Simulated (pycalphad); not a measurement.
**Effect of Si content in Ti-Si**

All values are pycalphad results on the COST 507 light-alloy database (1999) (1 atm), not direct measurements. The data set is of 1999 and partly superseded. Phase fractions are per mole of atoms. Diffusion is slow at the low end, where real alloys seldom reach equilibrium.

```csv
alloy,liquidus (K),first solid,solidus (K),phases at 720 K
Ti-13.58Si (at.%),[?],SI3TI5,1613,[?]
Ti-27.15Si (at.%),2216,SI3TI5,1613,"SITI3 0.83, SI3TI5 0.17"
Ti-54.3Si (at.%),2077,SI4TI5,1747,"SITI 0.74, SI2TI 0.26"
```

What belongs in the gaps?


- Ti-13.58Si (at.%), liquidus (K): 1636
- Ti-13.58Si (at.%), phases at 720 K: SITI3 0.54, hcp 0.46

Database names, with the compositions (at.%) that they take in these runs: SI3TI5: Ti 63 Si 36; SITI3: Ti 75 Si 25; SI4TI5: Ti 56 Si 44; SITI: Ti 50 Si 50; SI2TI: Si 67 Ti 33.
